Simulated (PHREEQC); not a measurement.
Make-up at 25 °C: 0.18 mmol/kgw H3AsO4, 90 mmol/kgw NaHCO3 and 48 mmol/kgw Na2SO4. Closed to the air; pH follows from the charge balance.

The numbers come from PHREEQC with the ion-association model, wateq4f.dat.

Question: Give the saturation index SI = log(IAP/K) of Nahcolite (NaHCO3), Natron (Na2CO3:10H2O), Mirabilite (Na2SO4:10H2O), before anything precipitates. Which could form?

Answer: Nahcolite -1.56; Natron -4.17; Mirabilite -2.66. All of them are undersaturated. (pH 7.88.)
